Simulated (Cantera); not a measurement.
An isothermal, constant-pressure homogeneous reactor starts with C2H6 : O2 : N2 = 0.015 : 0.02 : 1 (molar parts), equivalence ratio 2.6, at 1275 K and 5.00 bar. Integrator tolerance rtol = 1e-08.

Model: GRI-Mech 3.0 (53 species, 325 reactions), integrated in Cantera. The temperature is held fixed by assumption; the heat of reaction is taken as removed at once.

Problem. What does this change do: temperature 1275 to 1475 K?

Solution. 
```
quantity                                            before                                      after
-----------------  ---------------------------------------  -----------------------------------------
x(C2H6) at 30.0 s   2.54e-6 (gas-phase equilibrium <1e-12)     1.94e-7 (gas-phase equilibrium <1e-12)
x(O2) at 30.0 s      <1e-12 (gas-phase equilibrium <1e-12)      <1e-12 (gas-phase equilibrium <1e-12)
x(NO) at 30.0 s    <1e-12 (gas-phase equilibrium 3.66e-12)  1.70e-10 (gas-phase equilibrium 3.22e-10)
x(O) at 30.0 s       <1e-12 (gas-phase equilibrium <1e-12)      <1e-12 (gas-phase equilibrium <1e-12)
x(H2O) at 30.0 s    0.0139 (gas-phase equilibrium 0.00652)     0.0112 (gas-phase equilibrium 0.00716)
```

Problem. What does this change do: O2 0.02 to 0.029 parts?

Solution. 
| quantity | before | after |
|---|---|---|
| x(C2H6) at 30.0 s | 2.54e-6 (gas-phase equilibrium <1e-12) | 4.84e-7 (gas-phase equilibrium <1e-12) |
| x(O2) at 30.0 s | <1e-12 (gas-phase equilibrium <1e-12) | <1e-12 (gas-phase equilibrium <1e-12) |
| x(NO) at 30.0 s | <1e-12 (gas-phase equilibrium 3.66e-12) | <1e-12 (gas-phase equilibrium 1.44e-11) |
| x(O) at 30.0 s | <1e-12 (gas-phase equilibrium <1e-12) | <1e-12 (gas-phase equilibrium <1e-12) |
| x(H2O) at 30.0 s | 0.0139 (gas-phase equilibrium 0.00652) | 0.0215 (gas-phase equilibrium 0.0176) |

Problem. What does this change do: temperature 1275 to 1498 K?

Solution. 
| quantity | before | after |
|---|---|---|
| x(C2H6) at 30.0 s | 2.54e-6 (gas-phase equilibrium <1e-12) | 1.27e-7 (gas-phase equilibrium <1e-12) |
| x(O2) at 30.0 s | <1e-12 (gas-phase equilibrium <1e-12) | <1e-12 (gas-phase equilibrium <1e-12) |
| x(NO) at 30.0 s | <1e-12 (gas-phase equilibrium 3.66e-12) | 3.39e-10 (gas-phase equilibrium 4.99e-10) |
| x(O) at 30.0 s | <1e-12 (gas-phase equilibrium <1e-12) | <1e-12 (gas-phase equilibrium <1e-12) |
| x(H2O) at 30.0 s | 0.0139 (gas-phase equilibrium 0.00652) | 0.0105 (gas-phase equilibrium 0.00722) |
